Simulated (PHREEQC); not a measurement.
Part of a PHREEQC output (ion-association model, phreeqc.dat) (species under 1e-09 mol/kgw left out):

```
Initial solution 1.

-----------------------------Solution composition------------------------------

	Elements           Molality       Moles

	C(4)              5.400e-04   5.400e-04
	K                 4.140e-01   4.140e-01
	P                 2.070e-01   2.070e-01

----------------------------Description of solution----------------------------

                                       pH  =   8.845      Charge balance
                                       pe  =   4.000
    Specific Conductance (µS/cm,  25°C)  = 29056
                        Density (g/cm³)  =   1.02639
                               Volume (L)  =   1.00945
                        Activity of water  =   0.990
                 Ionic strength (mol/kgw)  =   5.694e-01
                       Mass of water (kg)  =   1.000e+00
                 Total alkalinity (eq/kg)  =   2.070e-01
                       Total CO2 (mol/kg)  =   5.400e-04
                       Temperature (°C)  =  25.00
                  Electrical balance (eq)  =   1.658e-14
 Percent error, 100*(Cat-|An|)/(Cat+|An|)  =   0.00
                               Iterations  =   9
                                  Total H  = 1.112205e+02
                                  Total O  = 5.633585e+01

----------------------------Distribution of species----------------------------

                                               Log       Log       Log    mole V
   Species          Molality    Activity  Molality  Activity     Gamma  cm³/mol

   OH-             1.127e-05   7.013e-06    -4.948    -5.154    -0.206     -2.81
   H+              1.880e-09   1.429e-09    -8.726    -8.845    -0.119      0.00
   H2O             5.551e+01   9.899e-01     1.744    -0.004     0.000     18.07
C(4)          5.400e-04
   HCO3-           4.890e-04   3.348e-04    -3.311    -3.475    -0.165     26.67
   CO3-2           5.003e-05   1.099e-05    -4.301    -4.959    -0.658     -2.28
   CO2             9.529e-07   1.086e-06    -6.021    -5.964     0.057     34.43
K             4.140e-01
   K+              3.882e-01   2.463e-01    -0.411    -0.609    -0.198      9.60
   KHPO4-          2.583e-02   1.768e-02    -1.588    -1.752    -0.165     39.44
P             2.070e-01
   HPO4-2          1.793e-01   3.682e-02    -0.746    -1.434    -0.687      9.44
   KHPO4-          2.583e-02   1.768e-02    -1.588    -1.752    -0.165     39.44
   H2PO4-          1.238e-03   8.474e-04    -2.907    -3.072    -0.165     34.53
   PO4-3           6.374e-04   1.162e-05    -3.196    -4.935    -1.739    -17.67

------------------------------Saturation indices-------------------------------

  Phase               SI** log IAP   log K(298 K,   1 atm)

  CO2(g)           -4.50     -5.96   -1.47  CO2
  H2(g)           -25.74    -28.84   -3.10  H2
  H2O(g)           -1.51     -0.00    1.50  H2O
  O2(g)           -31.82    -34.71   -2.89  O2

**For a gas, SI = log10(fugacity). Fugacity = pressure * phi / 1 atm.
  For ideal gases, phi = 1.
```

**Question.** What share of the K does its main species hold, and what mean charge does dissolved K carry?

**Answer.** K+ holds 94 % of the K; over all its species the charge per K is 0.88.

No solid was allowed to form. Rows of some solids may be left out of the saturation table. The pe isn't typed and stays at its default of 4, so the indices of metals, sulfur and redox gases mean little. The printed conductance leaves out ions that have no diffusion coefficient in the database.
